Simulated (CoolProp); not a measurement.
CF3OCH3 (HFE-143m) along the isotherm -28.15 °C: fugacity coefficient from the reference equation and from simpler models built on Tc = 104.8 °C, pc = 3645 kPa, ω = 0.289; each cubic takes its own stable root.

Computed with CoolProp (reference Helmholtz-energy equation of state, Akasaka 2012).

```json
[
 {"p (kPa)": "364", "phase": "liquid", "reference": "0.2198"},
 {"p (kPa)": "729", "phase": "liquid", "reference": "0.1113"},
 {"p (kPa)": "1090", "phase": "liquid", "reference": "0.07552"},
 {"p (kPa)": "1460", "phase": "liquid", "reference": "0.05721"},
 {"p (kPa)": "1820", "phase": "liquid", "reference": "0.04654"},
 {"p (kPa)": "2190", "phase": "liquid", "reference": "0.03925"},
 {"p (kPa)": "2550", "phase": "liquid", "reference": "0.03418"},
 {"p (kPa)": "2920", "phase": "liquid", "reference": "0.03029"},
 {"p (kPa)": "3280", "phase": "liquid", "reference": "0.02734"}
]
```

### Question
How far does each simpler model (van der Waals, Soave-Redlich-Kwong, Peng-Robinson) lie from the reference over these 9 states: mean and median of the absolute difference, and the worst?

### Answer
- van der Waals: mean 451.0 %, median 464.2 %, worst +490.3 % at -28.15 °C and 3280 kPa
- Soave-Redlich-Kwong: mean 2.2 %, median 2.2 %, worst +3.3 % at -28.15 °C and 3280 kPa
- Peng-Robinson: mean 2.0 %, median 2.0 %, worst +2.2 % at -28.15 °C and 3280 kPa

At some of these states van der Waals gives the other phase, because its saturation line lies elsewhere.
